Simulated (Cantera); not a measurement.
A Cantera script and what it prints.

```python
import numpy as np
import cantera as ct

gas_names = """
    C CCL CCL2 CCL3 CCL4 CH CHCL CHCL3 CH2 CH2CL2 CH3 CH3CL CH4 C2 C2CL2 C2CL4 C2CL6 C2H C2HCL
    C2H2,acetylene C2H2,vinylidene C2H3,vinyl C2H4 C2H5 C2H6 C3 C3H3,propargyl C3H4,allene C3H4,propyne
    C3H4,cyclo- C3H5,allyl C3H6,propylene C3H6,cyclo- C3H7,n-propyl C3H7,i-propyl C3H8 C4 C4H2
    C4H4,1,3-cyclo- C4H6,butadiene C4H6,2-butyne C4H6,cyclo- C4H8,1-butene C4H8,cis2-buten
    C4H8,tr2-butene C4H8,isobutene C4H8,cyclo- C4H9,n-butyl C4H9,i-butyl C4H9,s-butyl C4H9,t-butyl
    C4H10,isobutane C4H10,n-butane C5 C5H6,1,3cyclo- C5H8,cyclo- C5H10,1-pentene C5H10,cyclo-
    C5H11,pentyl C5H11,t-pentyl C5H12,n-pentane C5H12,i-pentane CH3C(CH3)2CH3 C6H2 C6H5,phenyl C6H6
    C6H10,cyclo- C6H12,1-hexene C6H12,cyclo- C6H13,n-hexyl C7H7,benzyl C7H8 C7H14,1-heptene
    C7H15,n-heptyl C7H16,n-heptane C8H8,styrene C8H10,ethylbenz C8H16,1-octene C8H17,n-octyl
    C8H18,isooctane C8H18,n-octane C9H19,n-nonyl C10H8,naphthale C10H21,n-decyl C12H9,o-bipheny
    C12H10,bipheny CL CL2 H HCL H2 Si SiC SiC2 SiC4H12 SiCL SiCL2 SiCL3 SiCL4 SiH SiHCL3 SiH2 SiH2CL2
    SiH3 SiH3CL SiH4 Si2 Si2C Si3
""".split()
cond_names = """
    C(gr) C6H6(L) C7H8(L) C8H18(L),n-octa Si(cr) Si(L) SiC(b)
""".split()


def load(file, names, dense=False):
    # The tables refer to 1 bar. Condensed volumes are neglected.
    table = {s.name: s for s in ct.Species.list_from_file(file)}
    out = []
    for n in names:
        d = dict(table[n].input_data)
        d["thermo"] = dict(d["thermo"], **{"reference-pressure": 1e5})
        if dense:
            d["equation-of-state"] = {"model": "constant-volume", "density": "1e6 g/cm^3"}
        out.append(ct.Species.from_dict(d))
    return out


gas = ct.Solution(thermo="ideal-gas", species=load("nasa_gas.yaml", gas_names))
cond = {s.name: ct.Solution(thermo="fixed-stoichiometry", species=[s], name=s.name)
        for s in load("nasa_condensed.yaml", cond_names, dense=True)}
atoms = {
    'Si(CH3)4': {'Si': 1, 'C': 4, 'H': 12},
    'HCl': {'H': 1, 'CL': 1},
    'H2': {'H': 2},
}
top_T = {'C(gr)': 4500, 'SiC(b)': 3050}  # K; cautious upper limits of use, not melting points


def equilibrate(T, P, feed):
    n = {}
    for name, mol in feed.items():
        for a, k in atoms[name].items():
            n[a] = n.get(a, 0.0) + k * mol
    gas.TPX = T, P, n
    mass = sum(n.values()) * gas.mean_molecular_weight
    gas.equilibrate("TP")
    valid = [c for c in cond.values() if c.min_temp <= T <= top_T.get(c.name, c.max_temp)]
    mix = ct.Mixture([(gas, mass / gas.mean_molecular_weight)] + [(c, 0.0) for c in valid])
    mix.T, mix.P = T, P
    mix.equilibrate("TP", solver="vcs", rtol=1e-11, max_steps=5000)
    return mix


results = []
feed = {'Si(CH3)4': 1, 'HCl': 0.02, 'H2': 7.7}  # mol
P = 57000  # Pa
for T in [973, 1173, 1373, 1573, 1773, 1973, 2173, 2373]:
    mix = equilibrate(T, P, feed)
    results.append((T, P, feed, dict(zip(mix.species_names, mix.species_moles))))

top = {s: max(r[3][s] / sum(r[3][g] for g in gas_names) for r in results) for s in gas_names}
cols = sorted((s for s in top if top[s] > 0.0001), key=lambda s: -top[s])[:7]
seen = [c for c in cond_names if any(r[3].get(c, 0) > 1e-12 for r in results)]
print("log10 of partial pressures in bar; condensed amounts in mol")
print(f"{'T/K':>10s}" + "".join(f"{s[:9]:>10s}" for s in cols + seen))
for T, P, feed, n in results:
    ng = sum(n[g] for g in gas_names)
    print(f"{T:10.4g}" + "".join(f"{np.log10(max(n[s] / ng * P / 1e5, 1e-99)):10.3f}" for s in cols)
          + "".join(f"{n.get(c, 0):10.4g}" for c in seen))
```

It prints:

```
log10 of partial pressures in bar; condensed amounts in mol
       T/K        H2       CH4         H C2H2,acet       HCL        Si       SiH     C(gr)    SiC(b)
       973    -0.274    -1.438    -9.103    -9.542    -3.054   -19.915   -18.099     2.175         1
      1173    -0.249    -2.210    -7.053    -7.462    -3.076   -15.152   -14.024     2.853         1
      1373    -0.246    -2.790    -5.601    -6.008    -3.079   -11.784   -11.152     2.961         1
      1573    -0.245    -3.227    -4.513    -4.930    -3.080    -9.279    -9.020     2.985         1
      1773    -0.245    -3.565    -3.669    -4.099    -3.081    -7.344    -7.375      2.99         1
      1973    -0.246    -3.832    -2.993    -3.439    -3.081    -5.806    -6.070     2.979    0.9999
      2173    -0.249    -4.052    -2.441    -2.905    -3.084    -4.554    -5.009     2.938    0.9986
      2373    -0.256    -4.241    -1.983    -2.467    -3.092    -3.516    -4.134     2.841    0.9864
```

These are equilibrium values from Cantera (NASA tables, ideal gas, pure condensed phases), not measurements of a reactor. Gases not in the tables: Si2H6 and higher silanes.
